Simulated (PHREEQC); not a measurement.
PHREEQC input (ion-association model, phreeqc.dat):

```
SOLUTION 1
  temp 25
  units mmol/kgw
  pH 7 charge
  F 46.78
  N(-3) 2.46
  Si 0.43
  P 0.25
END
```

Output:

```
Initial solution 1.

-----------------------------Solution composition------------------------------

	Elements           Molality       Moles

	F                 4.678e-02   4.678e-02
	N(-3)             2.460e-03   2.460e-03
	P                 2.500e-04   2.500e-04
	Si                4.300e-04   4.300e-04

----------------------------Description of solution----------------------------

                                       pH  =   2.327      Charge balance
                                       pe  =   4.000
    Specific Conductance (µS/cm,  25°C)  = 2148
                        Density (g/cm³)  =   0.99751
                               Volume (L)  =   1.00351
                        Activity of water  =   0.999
                 Ionic strength (mol/kgw)  =   8.005e-03
                       Mass of water (kg)  =   1.000e+00
                 Total alkalinity (eq/kg)  =  -4.457e-02
                       Temperature (°C)  =  25.00
                  Electrical balance (eq)  =  -1.518e-18
 Percent error, 100*(Cat-|An|)/(Cat+|An|)  =  -0.00
                               Iterations  =  11
                                  Total H  = 1.110656e+02
                                  Total O  = 5.550722e+01

----------------------------Distribution of species----------------------------

                                               Log       Log       Log    mole V
   Species          Molality    Activity  Molality  Activity     Gamma  cm³/mol

   H+              5.115e-03   4.707e-03    -2.291    -2.327    -0.036      0.00
   OH-             2.363e-12   2.149e-12   -11.626   -11.668    -0.041     -4.05
   H2O             5.551e+01   9.991e-01     1.744    -0.000     0.000     18.07
F             4.678e-02
   HF              3.683e-02   3.689e-02    -1.434    -1.433     0.001     12.50
   F-              5.749e-03   5.227e-03    -2.240    -2.282    -0.041     -1.26
   HF2-            8.125e-04   7.399e-04    -3.090    -3.131    -0.041     22.12
   SiF6-2          4.300e-04   2.981e-04    -3.367    -3.526    -0.159     42.79
H(0)          3.131e-16
   H2              1.566e-16   1.568e-16   -15.805   -15.805     0.001     28.61
N(-3)         2.460e-03
   NH4+            2.460e-03   2.231e-03    -2.609    -2.652    -0.043     18.01
   NH3             2.696e-10   2.701e-10    -9.569    -9.569     0.001     24.42
O(0)          0.000e+00
   O2              0.000e+00   0.000e+00   -60.772   -60.772     0.001     30.40
P             2.500e-04
   H2PO4-          1.532e-04   1.399e-04    -3.815    -3.854    -0.039     33.27
   H3PO4           9.679e-05   9.697e-05    -4.014    -4.013     0.001     47.41
   HPO4-2          2.663e-09   1.846e-09    -8.575    -8.734    -0.159      6.93
   PO4-3           4.120e-19   1.768e-19   -18.385   -18.753    -0.367    -22.76
Si            4.300e-04
   SiF6-2          4.300e-04   2.981e-04    -3.367    -3.526    -0.159     42.79
   H4SiO4          1.958e-11   1.962e-11   -10.708   -10.707     0.001     52.08
   H3SiO4-         6.751e-19   6.145e-19   -18.171   -18.211    -0.041     28.03
   H2SiO4-2        1.276e-29   8.881e-30   -28.894   -29.052    -0.158     (0)

------------------------------Saturation indices-------------------------------

  Phase               SI** log IAP   log K(298 K,   1 atm)

  Chalcedony       -7.16    -10.71   -3.55  SiO2
  H2(g)           -12.70    -15.80   -3.10  H2
  H2O(g)           -1.50     -0.00    1.50  H2O
  NH3(g)          -11.36     -9.57    1.80  NH3
  O2(g)           -57.88    -60.77   -2.89  O2
  Quartz           -6.73    -10.71   -3.98  SiO2
  SiO2(a)          -7.99    -10.71   -2.71  SiO2

**For a gas, SI = log10(fugacity). Fugacity = pressure * phi / 1 atm.
  For ideal gases, phi = 1.
```

Precipitation was switched off in this run. Species that the database lacks are ignored. SiF6-2 is the database's only silicon fluoride. Rows of some solids may be left out of the saturation table. The pe isn't typed and stays at its default of 4, so the indices of metals, sulfur and redox gases mean little. The printed conductance leaves out ions that have no diffusion coefficient in the database.
